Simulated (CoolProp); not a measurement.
The fluid at 298.15 K and 11 MPa (liquid) is heated at constant pressure to 390.9 K. The same conditions are run with several fluids, on thermodynamics alone (safety and materials aside).

Values from CoolProp's reference Helmholtz-energy equation of state of each fluid (R124: de Vries 1995; R1234ze(Z): Akasaka 2019; sulfur dioxide: Gao 2016; R115: Lemmon 2016; R113: Marx 1992).

```csv
fluid,heat (kJ/kg),final phase,final density (kg/m³)
R124,109,liquid,1090
R1234ze(Z),?,liquid,?
sulfur dioxide,?,liquid,1090
R115,?,?,973
R113,?,liquid,?
```

Problem. What belongs in the gaps?

Solution. 
- R1234ze(Z), heat (kJ/kg): 125
- R1234ze(Z), final density (kg/m³): 1010
- sulfur dioxide, heat (kJ/kg): 135
- R115, heat (kJ/kg): 103
- R115, final phase: supercritical
- R113, heat (kJ/kg): 87.6
- R113, final density (kg/m³): 1380
